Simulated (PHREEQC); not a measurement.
Part of a PHREEQC output (ion-association model, wateq4f.dat) (species under 1e-09 mol/kgw left out):

```
Initial solution 1.

-----------------------------Solution composition------------------------------

	Elements           Molality       Moles

	Al                2.200e-03   2.200e-03
	Cl                6.600e-02   6.600e-02
	Na                1.860e-04   1.860e-04
	Ni                3.300e-02   3.300e-02
	S(6)              3.823e-03   3.823e-03

----------------------------Description of solution----------------------------

                                       pH  =   3.147      Charge balance
                                       pe  =   4.000
                        Activity of water  =   0.998
                 Ionic strength (mol/kgw)  =   1.027e-01
                       Mass of water (kg)  =   1.000e+00
                 Total alkalinity (eq/kg)  =  -8.600e-04
                       Temperature (°C)  =  75.00
                  Electrical balance (eq)  =   2.131e-13
 Percent error, 100*(Cat-|An|)/(Cat+|An|)  =   0.00
                               Iterations  =  11
                                  Total H  = 1.110137e+02
                                  Total O  = 5.552169e+01

----------------------------Distribution of species----------------------------

                                               Log       Log       Log    mole V
   Species          Molality    Activity  Molality  Activity     Gamma  cm³/mol

   H+              8.801e-04   7.126e-04    -3.055    -3.147    -0.092      0.00
   H2O             5.551e+01   9.983e-01     1.744    -0.001     0.000     18.48
Al            2.200e-03
   Al+3            1.298e-03   1.941e-04    -2.887    -3.712    -0.825     (0)
   AlSO4+          7.207e-04   5.445e-04    -3.142    -3.264    -0.122     (0)
   AlOH+2          1.476e-04   5.156e-05    -3.831    -4.288    -0.457     (0)
   Al(OH)2+        1.924e-05   1.479e-05    -4.716    -4.830    -0.114     (0)
   Al(SO4)2-       1.416e-05   1.070e-05    -4.849    -4.971    -0.122     (0)
   AlHSO4+2        2.113e-07   7.022e-08    -6.675    -7.154    -0.478     (0)
   Al(OH)3         4.084e-08   4.181e-08    -7.389    -7.379     0.010     (0)
Cl            6.600e-02
   Cl-             6.404e-02   4.751e-02    -1.194    -1.323    -0.130     (0)
   NiCl+           1.559e-03   1.184e-03    -2.807    -2.927    -0.120     (0)
   NiCl2           1.994e-04   2.042e-04    -3.700    -3.690     0.010     (0)
Na            1.860e-04
   Na+             1.854e-04   1.411e-04    -3.732    -3.851    -0.119     (0)
   NaSO4-          6.146e-07   4.724e-07    -6.211    -6.326    -0.114     (0)
Ni            3.300e-02
   Ni+2            2.985e-02   9.921e-03    -1.525    -2.003    -0.478     (0)
   NiCl+           1.559e-03   1.184e-03    -2.807    -2.927    -0.120     (0)
   NiSO4           1.391e-03   1.424e-03    -2.857    -2.846     0.010     (0)
   NiCl2           1.994e-04   2.042e-04    -3.700    -3.690     0.010     (0)
   Ni(SO4)2-2      8.107e-08   2.694e-08    -7.091    -7.570    -0.478     (0)
   NiOH+           5.129e-08   3.894e-08    -7.290    -7.410    -0.120     (0)
S(6)          3.823e-03
   SO4-2           1.516e-03   5.093e-04    -2.819    -3.293    -0.474     (0)
   NiSO4           1.391e-03   1.424e-03    -2.857    -2.846     0.010     (0)
   AlSO4+          7.207e-04   5.445e-04    -3.142    -3.264    -0.122     (0)
   HSO4-           1.660e-04   1.254e-04    -3.780    -3.902    -0.122     (0)
   Al(SO4)2-       1.416e-05   1.070e-05    -4.849    -4.971    -0.122     (0)
   NaSO4-          6.146e-07   4.724e-07    -6.211    -6.326    -0.114     (0)
   AlHSO4+2        2.113e-07   7.022e-08    -6.675    -7.154    -0.478     (0)
   Ni(SO4)2-2      8.107e-08   2.694e-08    -7.091    -7.570    -0.478     (0)

------------------------------Saturation indices-------------------------------

  Phase               SI** log IAP   log K(348 K,   1 atm)

  Al(OH)3(a)       -2.28      5.73    8.01  Al(OH)3
  Basaluminite     -9.38     13.32   22.70  Al4(OH)10SO4
  Boehmite          0.11      5.73    5.62  AlOOH
  Bunsenite        -5.64      4.29    9.93  NiO
  Diaspore          1.45      5.73    4.28  AlOOH
  Gibbsite          0.02      5.73    5.71  Al(OH)3
  H2(g)           -14.29    -17.63   -3.34  H2
  H2O(g)           -0.40     -0.00    0.40  H2O
  Halite           -6.85     -5.17    1.68  NaCl
  Jurbanite        -0.63     -3.86   -3.23  AlOHSO4
  Mirabilite      -11.89    -11.00    0.88  Na2SO4:10H2O
  Morenosite       -3.25     -5.30   -2.05  NiSO4:7H2O
  Ni(OH)2          -9.72      4.29   14.01  Ni(OH)2
  Ni4(OH)6SO4     -24.43      7.57   32.00  Ni4(OH)6SO4
  O2(g)           -40.21    -43.30   -3.10  O2
  Retgersite       -3.38     -5.30   -1.92  NiSO4:6H2O
  Thenardite      -10.75    -10.99   -0.24  Na2SO4

**For a gas, SI = log10(fugacity). Fugacity = pressure * phi / 1 atm.
  For ideal gases, phi = 1.
```

**Question.** What share of the Ni does its main species hold, and what mean charge does dissolved Ni carry?

**Answer.** Ni+2 holds 90 % of the Ni; over all its species the charge per Ni is 1.86.

No solid was allowed to form. The solution is supersaturated, for example in Boehmite (slow to form), so a real one may precipitate; this is no full list. At this temperature some constants are extrapolated from 25 °C, and those without enthalpy data are left unchanged. Rows of some solids may be left out of the saturation table. The pe isn't typed and stays at its default of 4, so the indices of metals, sulfur and redox gases mean little. Solids whose constants lack an enthalpy keep their 25 °C log K in the table.
